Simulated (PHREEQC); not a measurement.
PHREEQC input (acid-base model without metal-ligand complexes, phreeqc.dat):

```
SOLUTION 1
  temp 70
  units mol/kgw
  pH 7 charge
  Br 0.22
  Ba 0.11
END
```

Output (species under 1e-08 mol/kgw left out):

```
Initial solution 1.

-----------------------------Solution composition------------------------------

	Elements           Molality       Moles

	Ba                1.100e-01   1.100e-01
	Br                2.200e-01   2.200e-01

----------------------------Description of solution----------------------------

                                       pH  =   6.359      Charge balance
                                       pe  =   4.000
    Specific Conductance (µS/cm,  70°C)  = 43288
                        Density (g/cm³)  =   1.00523
                               Volume (L)  =   1.02731
                        Activity of water  =   0.994
                 Ionic strength (mol/kgw)  =   3.300e-01
                       Mass of water (kg)  =   1.000e+00
                 Total alkalinity (eq/kg)  =   6.670e-11
                       Temperature (°C)  =  70.00
                  Electrical balance (eq)  =  -5.824e-11
 Percent error, 100*(Cat-|An|)/(Cat+|An|)  =  -0.00
                               Iterations  =   3
                                  Total H  = 1.110124e+02
                                  Total O  = 5.550622e+01

----------------------------Distribution of species----------------------------

                                               Log       Log       Log    mole V
   Species          Molality    Activity  Molality  Activity     Gamma  cm³/mol

   H+              5.729e-07   4.375e-07    -6.242    -6.359    -0.117      0.00
   OH-             5.704e-07   3.672e-07    -6.244    -6.435    -0.191     -3.09
   H2O             5.551e+01   9.944e-01     1.744    -0.002     0.000     18.43
Ba            1.100e-01
   Ba+2            1.100e-01   2.336e-02    -0.959    -1.632    -0.673     -9.78
Br            2.200e-01
   Br-             2.200e-01   1.379e-01    -0.658    -0.861    -0.203     25.65

------------------------------Saturation indices-------------------------------

  Phase               SI** log IAP   log K(343 K,   1 atm)

  H2(g)           -20.90    -24.04   -3.14  H2
  H2O(g)           -0.52     -0.00    0.51  H2O
  O2(g)           -28.60    -31.69   -3.09  O2

**For a gas, SI = log10(fugacity). Fugacity = pressure * phi / 1 atm.
  For ideal gases, phi = 1.
```

This is a speciation only: nothing precipitates in the calculation. At this temperature some constants are extrapolated from 25 °C, and those without enthalpy data are left unchanged. Rows of some solids may be left out of the saturation table. The pe isn't typed and stays at its default of 4, so the indices of metals, sulfur and redox gases mean little. Solids whose constants lack an enthalpy keep their 25 °C log K in the table.
